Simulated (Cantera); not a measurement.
A Cantera script and its output.

```python
import numpy as np
import cantera as ct

gas = ct.Solution("gri30.yaml")
gas.TPX = 375, 100000, {'C2H6': 1, 'O2': 8.75, 'N2': 32.9}
inlet = ct.Reservoir(gas, clone=True)
gas.equilibrate("HP")  # start burning
reactor = ct.IdealGasConstPressureReactor(gas, energy="on", clone=False)
exhaust = ct.Reservoir(gas, clone=True)
tau = [0.024, 0.013, 0.0075, 0.0042, 0.0024, 0.0013, 0.00076, 0.00043, 0.00024, 0.00014, 7.7e-05][0]
for a, b in ((inlet, reactor), (reactor, exhaust)):
    ct.MassFlowController(a, b, mdot=lambda t: reactor.mass / tau)
net = ct.ReactorNet([reactor])
show = ['C2H6', 'O2', 'C2H2', 'HCN', 'N2O']

rows = []
print(f"{'tau/s':>10s}{'T/K':>9s}" + "".join(f"{s:>11s}" for s in show))
for tau in [0.024, 0.013, 0.0075, 0.0042, 0.0024, 0.0013, 0.00076, 0.00043, 0.00024, 0.00014, 7.7e-05]:
    net.initial_time = 0.0
    net.advance(30 * tau)
    before = gas.X
    net.advance(40 * tau)
    drift = np.max(np.abs(gas.X - before) / (gas.X + 1e-9))
    rows.append([gas.T, *gas[show].X, drift])
    print(f"{tau:10.3e}{gas.T:9.1f}" + "".join(f"{x:11.3e}" for x in gas[show].X))
```

Output:

```
     tau/s      T/K       C2H6         O2       C2H2        HCN        N2O
 2.400e-02   1341.6  2.106e-05  1.226e-01  1.383e-06  4.113e-10  8.112e-07
 1.300e-02   1330.2  3.417e-05  1.232e-01  1.555e-06  4.503e-10  6.527e-07
 7.500e-03   1311.7  5.793e-05  1.243e-01  1.872e-06  5.461e-10  4.839e-07
 4.200e-03    375.0  2.345e-02  2.052e-01  3.183e-20  1.409e-24  6.796e-22
 2.400e-03    375.0  2.345e-02  2.052e-01  1.553e-22  6.876e-27  3.316e-24
 1.300e-03    375.0  2.345e-02  2.052e-01  9.811e-24  4.343e-28  2.095e-25
 7.600e-04    375.0  2.345e-02  2.052e-01  6.198e-25  2.744e-29  1.323e-26
 4.300e-04    375.0  2.345e-02  2.052e-01  3.915e-26  1.733e-30  8.358e-28
 2.400e-04    375.0  2.345e-02  2.052e-01  2.473e-27  1.095e-31  5.280e-29
 1.400e-04    375.0  2.345e-02  2.052e-01  1.562e-28  6.915e-33  3.335e-30
 7.700e-05    375.0  2.345e-02  2.052e-01  9.867e-30  4.368e-34  2.107e-31
```

Detailed kinetics in Cantera: GRI-Mech 3.0 (53 species, 325 reactions).
